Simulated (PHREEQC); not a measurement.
PHREEQC input (ion-association model, phreeqc.dat):

```
SOLUTION 1
  temp 65
  units mol/kgw
  pH 7 charge
  F 0.00266
  N(-3) 0.00046
  Si 2e-06
  P 0.025
END
```

Output:

```
Initial solution 1.

-----------------------------Solution composition------------------------------

	Elements           Molality       Moles

	F                 2.660e-03   2.660e-03
	N(-3)             4.600e-04   4.600e-04
	P                 2.500e-02   2.500e-02
	Si                2.000e-06   2.000e-06

----------------------------Description of solution----------------------------

                                       pH  =   2.085      Charge balance
                                       pe  =   4.000
    Specific Conductance (µS/cm,  65°C)  = 6688
                        Density (g/cm³)  =   0.98194
                               Volume (L)  =   1.02095
                        Activity of water  =   0.999
                 Ionic strength (mol/kgw)  =   9.518e-03
                       Mass of water (kg)  =   1.000e+00
                 Total alkalinity (eq/kg)  =  -2.720e-02
                       Temperature (°C)  =  65.00
                  Electrical balance (eq)  =   4.914e-17
 Percent error, 100*(Cat-|An|)/(Cat+|An|)  =   0.00
                               Iterations  =  11
                                  Total H  = 1.110915e+02
                                  Total O  = 5.560622e+01

----------------------------Distribution of species----------------------------

                                               Log       Log       Log    mole V
   Species          Molality    Activity  Molality  Activity     Gamma  cm³/mol

   H+              9.058e-03   8.230e-03    -2.043    -2.085    -0.042      0.00
   OH-             1.706e-11   1.526e-11   -10.768   -10.816    -0.048     -3.98
   H2O             5.551e+01   9.994e-01     1.744    -0.000     0.000     18.37
F             2.660e-03
   HF              2.551e-03   2.556e-03    -2.593    -2.592     0.001     13.65
   F-              1.069e-04   9.563e-05    -3.971    -4.019    -0.048     -1.89
   HF2-            1.198e-06   1.074e-06    -5.921    -5.969    -0.047     22.65
   SiF6-2          6.360e-10   4.153e-10    -9.197    -9.382    -0.185     43.08
H(0)          6.736e-16
   H2              3.368e-16   3.375e-16   -15.473   -15.472     0.001     28.58
N(-3)         4.600e-04
   NH4+            4.600e-04   4.102e-04    -3.337    -3.387    -0.050     18.26
   NH3             3.377e-10   3.384e-10    -9.472    -9.471     0.001     24.73
O(0)          0.000e+00
   O2              0.000e+00   0.000e+00   -50.056   -50.055     0.001     32.59
P             2.500e-02
   H3PO4           1.559e-02   1.562e-02    -1.807    -1.806     0.001     48.79
   H2PO4-          9.409e-03   8.468e-03    -2.026    -2.072    -0.046     32.09
   HPO4-2          1.192e-07   7.784e-08    -6.924    -7.109    -0.185      4.60
   PO4-3           2.314e-17   8.627e-18   -16.636   -17.064    -0.428    -27.46
Si            2.000e-06
   H4SiO4          1.999e-06   2.004e-06    -5.699    -5.698     0.001     49.88
   SiF6-2          6.360e-10   4.153e-10    -9.197    -9.382    -0.185     43.08
   H3SiO4-         1.192e-13   1.069e-13   -12.924   -12.971    -0.048     27.93
   H2SiO4-2        1.053e-23   6.911e-24   -22.977   -23.160    -0.183     (0)

------------------------------Saturation indices-------------------------------

  Phase               SI** log IAP   log K(338 K,   1 atm)

  Chalcedony       -2.56     -5.70   -3.14  SiO2
  H2(g)           -12.33    -15.47   -3.14  H2
  H2O(g)           -0.61     -0.00    0.61  H2O
  NH3(g)          -10.55     -9.47    1.08  NH3
  O2(g)           -46.98    -50.06   -3.08  O2
  Quartz           -2.24     -5.70   -3.46  SiO2
  SiO2(a)          -3.28     -5.70   -2.42  SiO2

**For a gas, SI = log10(fugacity). Fugacity = pressure * phi / 1 atm.
  For ideal gases, phi = 1.
```

This is a speciation only: nothing precipitates in the calculation. Species that the database lacks are ignored. Away from 25 °C the constants follow the database's enthalpies or fits; those with neither stay at their 25 °C values. SiF6-2 is the database's only silicon fluoride. Rows of some solids may be left out of the saturation table. The pe isn't typed and stays at its default of 4, so the indices of metals, sulfur and redox gases mean little. Solids whose constants lack an enthalpy keep their 25 °C log K in the table.
